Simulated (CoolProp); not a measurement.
A single-stage vapour-compression cycle with the fluid: evaporating at 214.15 K (dew point), condensing at 251.15 K (bubble point), superheat 2 K, subcooling 8 K, compressor efficiency 0.85, no pressure losses. The same conditions are run with several fluids, on thermodynamics alone (safety and materials aside).

The numbers come from the reference Helmholtz-energy equation of state of each fluid (propylene: Lemmon 2013; CHF3 (R23): Penoncello 2003; ethane: Bücker 2006; C3F8 (R218): Lemmon 2006; fluoroethane (R161): Wu 2012; R407C: Lemmon 2003) in CoolProp. Blends and air are pseudo-pure fits.

Problem. Rank propylene, CHF3 (R23), ethane, C3F8 (R218), fluoroethane (R161), R407C by cooling COP, highest first.

Solution. propylene (4.49), fluoroethane (R161) (4.46), C3F8 (R218) (4.33), ethane (4.26), CHF3 (R23) (4.22), R407C (3.63)

```csv
fluid,pressure ratio,discharge temperature (K),refrigerating effect (kJ/kg),volumetric capacity (kJ/m³)
propylene,4.86,284.0,390,547
CHF3 (R23),4.02,289.6,181,2520
ethane,3.41,282.2,369,2660
C3F8 (R218),5.77,251.2,86.3,303
fluoroethane (R161),5.84,297.9,392,359
R407C,8.79,300.1,219,315
```

The compression ends wet for: C3F8 (R218).
